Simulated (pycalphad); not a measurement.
An equivalent pycalphad script:

```python
from pycalphad import Database, equilibrium, calculate, variables as v
import numpy as np
db = Database('COST507.tdb')
comps = ['MG', 'SI', 'CU', 'VA']
phases = ['BCC_A2', 'CU19SI6_ETA', 'CU33SI7_DELTA', 'CU4SI_EPSILON', 'CU56SI11_GAMMA', 'CUMG2', 'CUMGSI_SIGMA', 'CUMGSI_TAU', 'DIAMOND_A4', 'FCC_A1', 'HCP_A3', 'LAVES_C15', 'LIQUID', 'MG2SI']
eq = equilibrium(db, comps, phases, {v.X('SI'): 0.0502, v.X('CU'): 0.0105, v.T: np.arange(1650, 349, -50), v.P: 101325, v.N: 1}, output=['HM', 'SM'])
```

Computed with pycalphad from the COST 507 light-alloy database (1999), at 1 atm. No gas phase is included, though pure Mg would boil below 1650 K. The database dates from 1999; later assessments differ in places, in temperatures and in the compounds included. Amounts are mole fractions of atoms. Kinetics are ignored, which matters at the lower temperatures.

Results at three of the temperatures:

```
T = 1500.00 K, P = 101325 Pa, N = 1 mol of atoms
G = -92236 J/mol, H = 44566 J/mol, S = 91.20 J/(mol K)  (SER reference)
chemical potentials (J/mol): Mg -89660, Si -124976, Cu -166228
phase             fraction      x(Mg)      x(Si)      x(Cu)
LIQUID              1.0000     0.9393     0.0502     0.0105
```

```
T = 1200.00 K, P = 101325 Pa, N = 1 mol of atoms
G = -65969 J/mol, H = 34389 J/mol, S = 83.63 J/(mol K)  (SER reference)
chemical potentials (J/mol): Mg -63620, Si -96256, Cu -131365
phase             fraction      x(Mg)      x(Si)      x(Cu)
LIQUID              1.0000     0.9393     0.0502     0.0105
```

```
T = 1100.00 K, P = 101325 Pa, N = 1 mol of atoms
G = -57751 J/mol, H = 31001 J/mol, S = 80.68 J/(mol K)  (SER reference)
chemical potentials (J/mol): Mg -55484, Si -87112, Cu -120228
phase             fraction      x(Mg)      x(Si)      x(Cu)
LIQUID              1.0000     0.9393     0.0502     0.0105
```

Changes of the phase set, refined by bisection:

| T (K) | phases above | phases below |
|---|---|---|
| 1049.0 | liquid | liquid + MG2SI |
| 902.9 | liquid + MG2SI | hcp + liquid + MG2SI |
| 751.5 | hcp + liquid + MG2SI | CUMG2 + hcp + MG2SI |

Database names, with the compositions (at.%) that they take in these runs: MG2SI: Mg 67 Si 33; CUMG2: Mg 67 Cu 33.
